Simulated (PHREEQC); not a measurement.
## Nickel, zinc or cadmium bath

Make-up at 25 °C: 0.02 mol/kgw CdSO4 and 0.099 mol/kgw FeSO4. Closed to the air; pH follows from the charge balance.

Equilibrium calculation in PHREEQC: ion-association model, phreeqc.dat.

### Question
Give the saturation index SI = log(IAP/K) of Melanterite (FeSO4:7H2O), Cd(OH)2 (Cd(OH)2), before anything precipitates. Which could form?

### Answer
Melanterite -1.38; Cd(OH)2 -4.67. All of them are undersaturated. (pH 5.84.)

A positive SI says that a solid can form, not how fast.
